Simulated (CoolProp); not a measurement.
A single-stage vapour-compression cycle with isopentane: evaporating at 305.15 K (dew point), condensing at 371.15 K (bubble point), superheat 10 K, subcooling 0 K, compressor efficiency 0.75, no pressure losses. Each further row changes one setting.

Model: reference Helmholtz-energy equation of state, Lemmon 2006, in CoolProp. It is a short technical equation, of lower accuracy than the large ones.

```csv
case,cooling COP,pressure ratio,discharge temperature (K),refrigerating effect (kJ/kg),volumetric capacity (kJ/m³)
as stated,___,5.92,371.2,192,645
evaporating temperature 310.15 K,2.65,___,371.2,___,784
condensing temperature 366.15 K,2.65,5.30,366.2,205,690
subcooling 5 K,2.49,5.92,371.2,205,690
superheat 20 K,2.43,5.92,___,210,680
compressor efficiency 0.65,___,5.92,___,192,645
```

### Question
Some entries are withheld; supply them.

### Answer

- as stated, cooling COP: 2.33
- evaporating temperature 310.15 K, pressure ratio: 5.02
- evaporating temperature 310.15 K, refrigerating effect (kJ/kg): 200
- superheat 20 K, discharge temperature (K): 379.7
- compressor efficiency 0.65, cooling COP: 2.02
- compressor efficiency 0.65, discharge temperature (K): 375.6

The compression ends wet for: as stated; evaporating temperature 310.15 K; subcooling 5 K.
